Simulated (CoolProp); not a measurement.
Acetone at 293.15 K and 0.0162 MPa is throttled through a valve to 0.00506 MPa with no heat exchange. Each further row changes one setting.

The numbers come from the reference Helmholtz-energy equation of state, Lemmon 2006 in CoolProp. It is a short technical equation, of lower accuracy than the large ones.

| case | temperature change (K) | final density (kg/m³) |
|---|---|---|
| as stated | (withheld) | (withheld) |
| outlet pressure 0.00152 MPa | (withheld) | 0.0366 |
| outlet pressure 0.00658 MPa | -1.5 | (withheld) |

Q: Fill in the missing entries.

A: 
- as stated, temperature change (K): -1.8
- as stated, final density (kg/m³): 0.122
- outlet pressure 0.00152 MPa, temperature change (K): -2.4
- outlet pressure 0.00658 MPa, final density (kg/m³): 0.159
